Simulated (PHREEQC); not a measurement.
PHREEQC input (ion-association model, phreeqc.dat):

```
SOLUTION 1
  temp 52
  units mmol/kgw
  pH 7 charge
  N(5) 2.6
  Cu(2) 1.3
  Cl 0.33
  Fe(3) 0.11
END
```

Output:

```
Initial solution 1.

-----------------------------Solution composition------------------------------

	Elements           Molality       Moles

	Cl                3.300e-04   3.300e-04
	Cu(2)             1.300e-03   1.300e-03
	Fe(3)             1.100e-04   1.100e-04
	N(5)              2.600e-03   2.600e-03

----------------------------Description of solution----------------------------

                                       pH  =   3.736      Charge balance
                                       pe  =   4.000
    Specific Conductance (µS/cm,  52°C)  = 663
                        Density (g/cm³)  =   0.98732
                               Volume (L)  =   1.01311
                        Activity of water  =   1.000
                 Ionic strength (mol/kgw)  =   4.248e-03
                       Mass of water (kg)  =   1.000e+00
                 Total alkalinity (eq/kg)  =  -2.200e-04
                       Temperature (°C)  =  52.00
                  Electrical balance (eq)  =   1.079e-18
 Percent error, 100*(Cat-|An|)/(Cat+|An|)  =   0.00
                               Iterations  =   8
                                  Total H  = 1.110128e+02
                                  Total O  = 5.551421e+01

----------------------------Distribution of species----------------------------

                                               Log       Log       Log    mole V
   Species          Molality    Activity  Molality  Activity     Gamma  cm³/mol

   H+              1.965e-04   1.837e-04    -3.707    -3.736    -0.029      0.00
   OH-             3.613e-10   3.352e-10    -9.442    -9.475    -0.033     -3.77
   H2O             5.551e+01   9.999e-01     1.744    -0.000     0.000     18.25
Cl            3.300e-04
   Cl-             3.271e-04   3.036e-04    -3.485    -3.518    -0.032     18.25
   CuCl+           2.885e-06   2.679e-06    -5.540    -5.572    -0.032     -4.36
   FeCl+2          3.102e-09   2.320e-09    -8.508    -8.635    -0.126     (0)
   CuCl2           5.703e-10   5.709e-10    -9.244    -9.243     0.000     53.56
   FeCl2+          1.543e-12   1.435e-12   -11.812   -11.843    -0.032     (0)
   CuCl3-          1.027e-15   9.537e-16   -14.988   -15.021    -0.032     (0)
   FeCl3           4.353e-17   4.358e-17   -16.361   -16.361     0.000     (0)
   CuCl4-2         3.443e-21   2.574e-21   -20.463   -20.589    -0.126     (0)
Cu(2)         1.300e-03
   Cu+2            1.297e-03   9.753e-04    -2.887    -3.011    -0.124    -27.05
   CuCl+           2.885e-06   2.679e-06    -5.540    -5.572    -0.032     -4.36
   CuOH+           5.717e-08   5.308e-08    -7.243    -7.275    -0.032     (0)
   Cu2(OH)2+2      1.937e-08   1.441e-08    -7.713    -7.841    -0.129     (0)
   Cu(OH)2         6.031e-10   6.037e-10    -9.220    -9.219     0.000     (0)
   CuCl2           5.703e-10   5.709e-10    -9.244    -9.243     0.000     53.56
   CuCl3-          1.027e-15   9.537e-16   -14.988   -15.021    -0.032     (0)
   Cu(OH)3-        2.132e-19   1.980e-19   -18.671   -18.703    -0.032     (0)
   CuCl4-2         3.443e-21   2.574e-21   -20.463   -20.589    -0.126     (0)
   Cu(OH)4-2       2.891e-28   2.150e-28   -27.539   -27.668    -0.129     (0)
Fe(3)         1.100e-04
   Fe(OH)2+        8.630e-05   8.030e-05    -4.064    -4.095    -0.031     (0)
   FeOH+2          2.330e-05   1.742e-05    -4.633    -4.759    -0.126     (0)
   Fe+3            2.117e-07   1.154e-07    -6.674    -6.938    -0.263     (0)
   Fe(OH)3         1.655e-07   1.657e-07    -6.781    -6.781     0.000     (0)
   Fe2(OH)2+4      9.603e-09   2.936e-09    -8.018    -8.532    -0.515     (0)
   FeCl+2          3.102e-09   2.320e-09    -8.508    -8.635    -0.126     (0)
   Fe3(OH)4+5      3.195e-11   5.017e-12   -10.496   -11.300    -0.804     (0)
   Fe(OH)4-        2.391e-12   2.224e-12   -11.621   -11.653    -0.031     (0)
   FeCl2+          1.543e-12   1.435e-12   -11.812   -11.843    -0.032     (0)
   FeCl3           4.353e-17   4.358e-17   -16.361   -16.361     0.000     (0)
H(0)          3.731e-19
   H2              1.865e-19   1.867e-19   -18.729   -18.729     0.000     28.59
N(5)          2.600e-03
   NO3-            2.600e-03   2.411e-03    -2.585    -2.618    -0.033     31.30
O(0)          0.000e+00
   O2              0.000e+00   0.000e+00   -46.933   -46.932     0.000     32.02

------------------------------Saturation indices-------------------------------

  Phase               SI** log IAP   log K(325 K,   1 atm)

  Fe(OH)3(a)       -0.62      4.27    4.89  Fe(OH)3
  Goethite          6.15      4.27   -1.88  FeOOH
  H2(g)           -15.59    -18.73   -3.14  H2
  H2O(g)           -0.87     -0.00    0.87  H2O
  Hematite         14.42      8.54   -5.89  Fe2O3
  O2(g)           -43.89    -46.93   -3.04  O2

**For a gas, SI = log10(fugacity). Fugacity = pressure * phi / 1 atm.
  For ideal gases, phi = 1.
```

No solid was allowed to form. Saturation is exceeded, for instance for Hematite (slow to form), Goethite (slow to form); the values hold only as long as no solid forms. At this temperature some constants are extrapolated from 25 °C, and those without enthalpy data are left unchanged. Rows of some solids may be left out of the saturation table. The pe isn't typed and stays at its default of 4, so the indices of metals, sulfur and redox gases mean little. The printed conductance leaves out ions that have no diffusion coefficient in the database. Solids whose constants lack an enthalpy keep their 25 °C log K in the table.
